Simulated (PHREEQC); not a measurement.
Consider water at 25 °C with 48 mmol/kgw Na2S, 0.0747 mmol/kgw HCl and 6.7 mmol/kgw NaAsO2. Closed to the air; pH follows from the charge balance.

The numbers come from PHREEQC with the ion-association model, wateq4f.dat.

```
Item                     Result
----------------  -------------
pH                        12.38
ionic strength    0.120 mol/kgw
total alkalinity     103 meq/kg
```

```tsv
species	molality	activity	log γ
Na+	0.103	0.0793	-0.113
OH-	0.0318	0.0238	-0.126
HS-	0.0289	0.0216	-0.126
S-2	0.0176	0.00622	-0.451
H2AsO3-	0.00588	0.00454	-0.113
AsS(OH)(HS)-	0.000752	0.000580	-0.113
Cl-	7.47e-5	5.61e-5	-0.125
HAsO3-2	6.10e-5	2.16e-5	-0.452
```

Precipitation was switched off in this run. With this much S-2 the pH rests on the database's HS-/S-2 constant; if that pK is higher, the solution is more alkaline. The database's pK near 12.9 for HS-/S-2 is now thought far too low, so its S-2 is overstated. The polysulfide entries of wateq4f.dat were taken out for this run.
